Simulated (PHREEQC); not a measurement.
PHREEQC input (ion-association model, wateq4f.dat):

```
SOLUTION_SPECIES
  2 NO3- + 12 H+ + 10 e- = N2 + 6 H2O  # shut off: nitrate stays nitrate
    -log_k -100
    -delta_h 0
    -analytic -100
SOLUTION 1
  temp 25
  units mmol/kgw
  pH 7 charge
  N(5) 36
  Pb 18
  Cl 9.44
  Zn 0.22
SOLUTION 2
  temp 25
  units mmol/kgw
  pH 7 charge
  S(6) 19
  Cd 19
  Cl 0.037
END
SELECTED_OUTPUT 1
  -reset false
  -pH true
  -pe true
  -ionic_strength true
  -water true
  -totals Cd Cl N Pb S Zn N(5) N(3) N(0) N(-3)
    S(-2) S(6)
  -molalities H+ Cd+2 Cl- NO3- Pb+2 SO4-2 Zn+2 NH3 HSO4- H2S
    HS- S-2 O2 NH4+ NH4SO4- OH- ZnCl+ ZnCl2 ZnCl3- ZnCl4-2
    ZnOH+ Zn(OH)2 Zn(OH)3- Zn(OH)4-2 ZnOHCl Zn(HS)2 Zn(HS)3- ZnSO4 Zn(SO4)2-2 CdCl+
    CdCl2 CdCl3- CdOH+ Cd(OH)2 Cd(OH)3- Cd(OH)4-2 Cd2OH+3 CdOHCl CdNO3+ CdSO4
    CdHS+ Cd(HS)2 Cd(HS)3- Cd(HS)4-2 PbCl+ PbCl2 PbCl3- PbCl4-2 PbOH+ Pb(OH)2
    Pb(OH)3- Pb2OH+3 PbNO3+ PbSO4 Pb(HS)2 Pb(HS)3- Pb3(OH)4+2 NO2- Pb(OH)4-2 Pb(SO4)2-2
    Cd(SO4)2-2
  -saturation_indices Zn(OH)2-e Zn4(OH)6SO4 Zn5(OH)8Cl2 Cd(OH)2 CdOHCl Litharge Anglesite Cotunnite Laurionite Larnakite
    Goslarite
PRINT
  -reset false
MIX 1
  1 1
  2 0
EQUILIBRIUM_PHASES 1
  O2(g) -0.68 10
END
# ... the last block is repeated for the other 10 points of share of solution B
```

Selected output (columns that matter, 10 of 11 rows; share of solution B added in front):

```
share of solution B	pH	mu	Cd	Cl	N	Pb	S	Zn	si_Zn(OH)2-e	si_Zn4(OH)6SO4	si_Zn5(OH)8Cl2	si_Cd(OH)2	si_CdOHCl	si_Litharge
0	2.1161	0.054348	0	0.00944	0.036	0.018	0	0.00022	-11.256	-1000	-45.934	-1000	-1000	-10.715
0.1	2.1744	0.052283	0.0019	0.0084997	0.0324	0.0162	0.0019	0.000198	-11.195	-35.037	-45.857	-12.505	-6.8154	-10.654
0.2	2.239	0.050404	0.0038	0.0075594	0.0288	0.0144	0.0038	0.000176	-11.129	-34.576	-45.776	-12.073	-6.5081	-10.588
0.3	2.3115	0.048735	0.0057	0.0066191	0.0252	0.0126	0.0057	0.000154	-11.056	-34.227	-45.688	-11.752	-6.3271	-10.517
0.4	2.3939	0.047298	0.0076	0.0056788	0.0216	0.0108	0.0076	0.000132	-10.973	-33.914	-45.592	-11.466	-6.1987	-10.438
0.6	2.6035	0.045181	0.0114	0.0037982	0.0144	0.0072	0.0114	8.8e-05	-10.768	-33.288	-45.363	-10.887	-6.0198	-10.241
0.7	2.7457	0.044511	0.0133	0.0028579	0.0108	0.0054	0.0133	6.6e-05	-10.63	-32.931	-45.216	-10.549	-5.9533	-10.108
0.8	2.938	0.044094	0.0152	0.0019176	0.0072	0.0036	0.0152	4.4e-05	-10.443	-32.493	-45.028	-10.121	-5.8969	-9.9275
0.9	3.2498	0.043916	0.0171	0.0009773	0.0036	0.0018	0.0171	2.2e-05	-10.144	-31.851	-44.75	-9.464	-5.8484	-9.6336
1	4.6707	0.04396	0.019	3.7e-05	0	0	0.019	0	-1000	-1000	-1000	-6.5951	-5.826	-1000
```

Along this series the solution becomes supersaturated in solids that the run did not let form, among them Anglesite. Species that the database lacks are ignored.
